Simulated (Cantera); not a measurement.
Standard-state values (1 bar) from the NASA 1993 polynomials, evaluated with Cantera. Values are per mole of reaction as written; species without (g) are pure solids or liquids, kept so even where they would boil at 1 bar.

### Question
Between 375 and 1275 K, where is each reaction favourable under standard conditions?
- 6 LiOH + N2O(g) → 3 Li2O + 2 O2(g) + 2 NH3(g)

### Answer
- 6 LiOH + N2O(g) → 3 Li2O + 2 O2(g) + 2 NH3(g): ΔG° is 779 kJ at 375 K and 552 kJ at 1275 K; it stays positive (K < 1). ΔH° is 711 kJ and ΔS° 125 J/K at 1275 K.
